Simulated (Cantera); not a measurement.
A perfectly stirred reactor is fed with C2H6 : O2 : N2 = 1 : 7.45 : 28 (molar parts), at 10.0 bar; it is adiabatic with a 475 K inlet, and is followed from long to short residence time, starting on the burning branch (τ in s: 0.049, 0.026, 0.014, 0.0072, 0.0038, 0.002, 0.0011, 0.00056, 0.0003, 0.00016, 8.3e-05, 4.4e-05).

Model: GRI-Mech 3.0 (53 species, 325 reactions), integrated in Cantera.

Q: What does this change do: 0.44 parts H2 added?

A: 
```json
[
 {"quantity": "blow-out, bracketed by the residence times tried", "before": "burning at 1.10 ms, out at 0.560 ms", "after": "burning at 0.560 ms, out at 0.300 ms"},
 {"quantity": "x(C2H6) at τ = 49.0 ms", "before": "2.52e-6", "after": "1.62e-6"},
 {"quantity": "x(O2) at τ = 49.0 ms", "before": "0.107", "after": "0.100"},
 {"quantity": "x(OH) at τ = 49.0 ms", "before": "0.000161", "after": "0.000230"},
 {"quantity": "x(HCN) at τ = 49.0 ms", "before": "7.52e-10", "after": "9.12e-10"},
 {"quantity": "x(H2) at τ = 49.0 ms", "before": "6.39e-6", "after": "1.08e-5"},
 {"quantity": "x(C2H6) at τ = 1.10 ms", "before": "7.39e-5", "after": "2.88e-5"},
 {"quantity": "x(O2) at τ = 1.10 ms", "before": "0.111", "after": "0.102"},
 {"quantity": "x(OH) at τ = 1.10 ms", "before": "0.000215", "after": "0.000525"},
 {"quantity": "x(HCN) at τ = 1.10 ms", "before": "2.52e-9", "after": "5.16e-9"},
 {"quantity": "x(H2) at τ = 1.10 ms", "before": "0.000155", "after": "0.000162"}
]
```

Q: What does this change do: inlet temperature 475 to 500 K?

A: 
```
quantity                                                                       before                                after
------------------------------------------------  -----------------------------------  -----------------------------------
blow-out, bracketed by the residence times tried  burning at 1.10 ms, out at 0.560 ms  burning at 1.10 ms, out at 0.560 ms
x(C2H6) at τ = 49.0 ms                                                        2.52e-6                              2.23e-6
x(O2) at τ = 49.0 ms                                                            0.107                                0.107
x(OH) at τ = 49.0 ms                                                         0.000161                             0.000178
x(HCN) at τ = 49.0 ms                                                        7.52e-10                             7.94e-10
x(H2) at τ = 49.0 ms                                                          6.39e-6                              6.48e-6
x(C2H6) at τ = 1.10 ms                                                        7.39e-5                              4.99e-5
x(O2) at τ = 1.10 ms                                                            0.111                                0.110
x(OH) at τ = 1.10 ms                                                         0.000215                             0.000314
x(HCN) at τ = 1.10 ms                                                         2.52e-9                              3.36e-9
x(H2) at τ = 1.10 ms                                                         0.000155                             0.000119
```
